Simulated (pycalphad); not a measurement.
Computed with pycalphad from the COST 507 light-alloy database (1999), at 1 atm. The data set is of 1999 and partly superseded. Phase fractions are per mole of atoms. Kinetics are ignored, which matters at the lower temperatures.

Give the equilibrium state of Ti-30.36Si (wt.%) at 800 K.

SI4TI5, fraction 0.725, with 31.9 Si wt.%; SI3TI5, fraction 0.275, with 26.3 Si wt.%.

Give the equilibrium state of Ti-30.36Si (wt.%) at 2200 K.


```
T = 2200.00 K, P = 101325 Pa, N = 1 mol of atoms
G = -198811 J/mol, H = -343 J/mol, S = 90.21 J/(mol K)  (SER reference)
chemical potentials (J/mol): Ti -212598, Si -180257
phase             fraction      x(Ti)      x(Si)
SI3TI5              0.6798     0.6029     0.3971
LIQUID              0.3202     0.5116     0.4884
```

Database names, with the compositions (at.%) that they take in these runs: SI3TI5: Ti 60-62 Si 38-40; SI4TI5: Ti 56 Si 44.
